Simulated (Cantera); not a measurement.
Feed: 1 mol SiC, a varied amount of N2O, 1.3 mol H2, equilibrated at 0.850 bar.

Method: chemical equilibrium by Gibbs-energy minimisation in Cantera with the NASA 1993 tables (ideal gas, pure condensed phases). Candidate condensed phases: C, C6H6, C7H8, C8H18, H2O, Si, SiC, SiO2, Si2N2O, Si3N4; 151 gas species. Mutual solubility and eutectic melting of coexisting phases are not modelled. The tables hold silica as quartz up to 1696 K and as liquid above; real silica turns to tridymite and cristobalite and melts near 1996 K. Equilibrium is a limit: real reactors are often held back by kinetics, nucleation or transport.

What condenses at these points (T in K, n(N2O) in mol): (1600, 0.59); (1750, 0.99); (1550, 0.59); (1700, 0.35); (1850, 2.8); (1950, 0.044); (1950, 4.7); (1750, 0.35)?


```json
[
 {"T (K)": "1600", "n(N2O) in mol": "0.59", "condensed phases": "C + Si2N2O", "Si condensed (%)": "100.0"},
 {"T (K)": "1750", "n(N2O) in mol": "0.99", "condensed phases": "C + Si2N2O", "Si condensed (%)": "99.9"},
 {"T (K)": "1550", "n(N2O) in mol": "0.59", "condensed phases": "C + Si2N2O", "Si condensed (%)": "100.0"},
 {"T (K)": "1700", "n(N2O) in mol": "0.35", "condensed phases": "C + SiC + Si2N2O", "Si condensed (%)": "100.0"},
 {"T (K)": "1850", "n(N2O) in mol": "2.8", "condensed phases": "SiO2 + Si2N2O", "Si condensed (%)": "96.8"},
 {"T (K)": "1950", "n(N2O) in mol": "0.044", "condensed phases": "SiC", "Si condensed (%)": "97.8"},
 {"T (K)": "1950", "n(N2O) in mol": "4.7", "condensed phases": "SiO2", "Si condensed (%)": "100.0"},
 {"T (K)": "1750", "n(N2O) in mol": "0.35", "condensed phases": "C + SiC + Si2N2O", "Si condensed (%)": "99.9"}
]
```
